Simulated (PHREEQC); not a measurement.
PHREEQC input (ion-association model, phreeqc.dat):

```
SOLUTION 1
  temp 55
  units mmol/kgw
  pH 7 charge
  B 4.2
  F 16.8
  Cu(2) 2.1
  Cl 43
END
```

Output (species under 1e-10 mol/kgw left out):

```
Initial solution 1.

-----------------------------Solution composition------------------------------

	Elements           Molality       Moles

	B                 4.200e-03   4.200e-03
	Cl                4.300e-02   4.300e-02
	Cu(2)             2.100e-03   2.100e-03
	F                 1.680e-02   1.680e-02

----------------------------Description of solution----------------------------

                                       pH  =   1.459      Charge balance
                                       pe  =   4.000
    Specific Conductance (µS/cm,  55°C)  = 27149
                        Density (g/cm³)  =   0.98692
                               Volume (L)  =   1.01547
                        Activity of water  =   0.998
                 Ionic strength (mol/kgw)  =   4.642e-02
                       Mass of water (kg)  =   1.000e+00
                 Total alkalinity (eq/kg)  =  -5.560e-02
                       Temperature (°C)  =  55.00
                  Electrical balance (eq)  =   4.708e-14
 Percent error, 100*(Cat-|An|)/(Cat+|An|)  =   0.00
                               Iterations  =  13
                                  Total H  = 1.110695e+02
                                  Total O  = 5.551327e+01

----------------------------Distribution of species----------------------------

                                               Log       Log       Log    mole V
   Species          Molality    Activity  Molality  Activity     Gamma  cm³/mol

   H+              4.086e-02   3.472e-02    -1.389    -1.459    -0.071      0.00
   H2O             5.551e+01   9.983e-01     1.744    -0.001     0.000     18.28
B             4.200e-03
   H3BO3           2.271e-03   2.296e-03    -2.644    -2.639     0.005     40.88
   BF4-            1.747e-03   1.426e-03    -2.758    -2.846    -0.088     (0)
   BF3OH-          1.269e-04   1.035e-04    -3.897    -3.985    -0.088     (0)
   BF2(OH)2-       5.437e-05   4.437e-05    -4.265    -4.353    -0.088     (0)
   BF(OH)3-        1.501e-07   1.225e-07    -6.824    -6.912    -0.088     (0)
Cl            4.300e-02
   Cl-             4.263e-02   3.453e-02    -1.370    -1.462    -0.092     18.38
   CuCl+           3.565e-04   2.895e-04    -3.448    -3.538    -0.090     -4.53
   CuCl2           7.132e-06   7.208e-06    -5.147    -5.142     0.005     55.31
   CuCl3-          1.763e-09   1.431e-09    -8.754    -8.844    -0.090     (0)
Cu(2)         2.100e-03
   Cu+2            1.734e-03   8.200e-04    -2.761    -3.086    -0.325    -26.65
   CuCl+           3.565e-04   2.895e-04    -3.448    -3.538    -0.090     -4.53
   CuCl2           7.132e-06   7.208e-06    -5.147    -5.142     0.005     55.31
   CuF+            2.365e-06   1.930e-06    -5.626    -5.714    -0.088     (0)
   CuCl3-          1.763e-09   1.431e-09    -8.754    -8.844    -0.090     (0)
   CuOH+           2.903e-10   2.357e-10    -9.537    -9.628    -0.090     (0)
F             1.680e-02
   HF              9.184e-03   9.283e-03    -2.037    -2.032     0.005     13.45
   BF4-            1.747e-03   1.426e-03    -2.758    -2.846    -0.088     (0)
   BF3OH-          1.269e-04   1.035e-04    -3.897    -3.985    -0.088     (0)
   F-              1.248e-04   1.007e-04    -3.904    -3.997    -0.093     -1.41
   BF2(OH)2-       5.437e-05   4.437e-05    -4.265    -4.353    -0.088     (0)
   HF2-            5.014e-06   4.092e-06    -5.300    -5.388    -0.088     22.85
   CuF+            2.365e-06   1.930e-06    -5.626    -5.714    -0.088     (0)
   BF(OH)3-        1.501e-07   1.225e-07    -6.824    -6.912    -0.088     (0)

------------------------------Saturation indices-------------------------------

  Phase               SI** log IAP   log K(328 K,   1 atm)

  H2(g)           -11.05    -14.19   -3.14  H2
  H2O(g)           -0.81     -0.00    0.81  H2O
  O2(g)           -52.16    -55.21   -3.05  O2

**For a gas, SI = log10(fugacity). Fugacity = pressure * phi / 1 atm.
  For ideal gases, phi = 1.
```

This is a speciation only: nothing precipitates in the calculation. Species that the database lacks are ignored. At this temperature some constants are extrapolated from 25 °C, and those without enthalpy data are left unchanged. Real BF4- forms and hydrolyses slowly; the run takes it at equilibrium. Rows of some solids may be left out of the saturation table. The pe isn't typed and stays at its default of 4, so the indices of metals, sulfur and redox gases mean little. The printed conductance leaves out ions that have no diffusion coefficient in the database. Solids whose constants lack an enthalpy keep their 25 °C log K in the table.
